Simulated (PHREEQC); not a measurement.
PHREEQC input (Pitzer model, pitzer.dat):

```
SOLUTION 1
  temp 50
  units mol/kgw
  pH 7 charge
  S(6) 3.289
  Na 0.178
  Cl 0.52
  Mg 0.26
  C(4) 1 CO2(g) -2
END
```

Output (species under 1e-10 mol/kgw left out):

```
Initial solution 1.

-----------------------------Solution composition------------------------------

	Elements           Molality       Moles

	C(4)              1.645e-04   1.645e-04  Equilibrium with CO2(g)
	Cl                5.200e-01   5.200e-01
	Mg                2.600e-01   2.600e-01
	Na                1.780e-01   1.780e-01
	S(6)              3.289e+00   3.289e+00

----------------------------Description of solution----------------------------

                                       pH  =  -1.251      Charge balance
                                       pe  =   4.000
    Specific Conductance (µS/cm,  50°C)  = 835234
                        Density (g/cm³)  =   1.17257
                               Volume (L)  =   1.15240
                        Activity of water  =   0.808
                 Ionic strength (mol/kgw)  =   4.947e+00
                       Mass of water (kg)  =   1.000e+00
                 Total alkalinity (eq/kg)  =  -6.400e+00
                       Total CO2 (mol/kg)  =   1.645e-04
                       Temperature (°C)  =  50.00
                  Electrical balance (eq)  =   1.729e-10
 Percent error, 100*(Cat-|An|)/(Cat+|An|)  =   0.00
                               Iterations  =  33
                         Gamma iterations  =   7
                      Osmotic coefficient  =   1.51881
                         Density of water  =   0.98803
                                  Total H  = 1.174124e+02
                                  Total O  = 6.866255e+01

----------------------------Distribution of species----------------------------

                                                    MacInnes  MacInnes
                                MacInnes       Log       Log       Log    mole V
   Species          Molality    Activity  Molality  Activity     Gamma  cm³/mol

   H+              3.550e+00   1.780e+01     0.550     1.251     0.700      0.00
   H2O             5.551e+01   8.079e-01     1.744    -0.093     0.000     18.23
C(4)          1.645e-04
   CO2             1.645e-04   1.946e-04    -3.784    -3.711     0.073     35.66
Cl            5.200e-01
   Cl-             5.200e-01   3.178e-01    -0.284    -0.498    -0.214     20.26
Mg            2.600e-01
   Mg+2            2.600e-01   1.715e+00    -0.585     0.234     0.819    -18.91
Na            1.780e-01
   Na+             1.780e-01   3.400e-01    -0.750    -0.468     0.281      1.41
S(6)          3.289e+00
   HSO4-           2.850e+00   2.432e+00     0.455     0.386    -0.069     43.18
   SO4-2           4.388e-01   6.960e-04    -0.358    -3.157    -2.800     25.84

------------------------------Saturation indices-------------------------------

  Phase               SI** log IAP   log K(323 K,   1 atm)

  Bischofite       -5.60     -1.32    4.28  MgCl2:6H2O
  Brucite         -18.37    -28.98  -10.60  Mg(OH)2
  Burkeite        -31.12    -31.89   -0.77  Na6CO3(SO4)2
  CO2(g)           -2.00     -3.71   -1.71  CO2	 Pressure   0.0 atm, phi 1.000
  Epsomite         -1.88     -3.57   -1.69  MgSO4:7H2O
  H2O(g)           -1.01     -0.09    0.92  H2O
  Halite           -2.58     -0.97    1.62  NaCl
  Hexahydrite      -1.84     -3.48   -1.64  MgSO4:6H2O
  Kieserite        -2.25     -3.02   -0.77  MgSO4:H2O
  Leonhardite      -2.41     -3.29   -0.89  MgSO4:4H2O
  Magnesite       -14.61    -22.53   -7.92  MgCO3
  MgCl2_2H2O      -13.58     -0.95   12.64  MgCl2:2H2O
  MgCl2_4H2O       -7.61     -1.13    6.47  MgCl2:4H2O
  Mirabilite       -4.66     -5.02   -0.36  Na2SO4:10H2O
  Nahcolite       -11.24    -21.98  -10.74  NaHCO3
  Natron          -23.80    -24.63   -0.82  Na2CO3:10H2O
  Pentahydrite     -2.10     -3.39   -1.28  MgSO4:5H2O
  Thenardite       -3.67     -4.09   -0.42  Na2SO4
  Trona           -34.49    -45.87  -11.38  Na3H(CO3)2:2H2O

**For a gas, SI = log10(fugacity). Fugacity = pressure * phi / 1 atm.
  For ideal gases, phi = 1.
```

No solid was allowed to form. In brines, pH and single-ion activities rest on the MacInnes convention. Constants without temperature data keep their 25 °C values here. Rows of some solids may be left out of the saturation table. The pe isn't typed and stays at its default of 4, so the indices of metals, sulfur and redox gases mean little. Solids whose constants lack an enthalpy keep their 25 °C log K in the table.
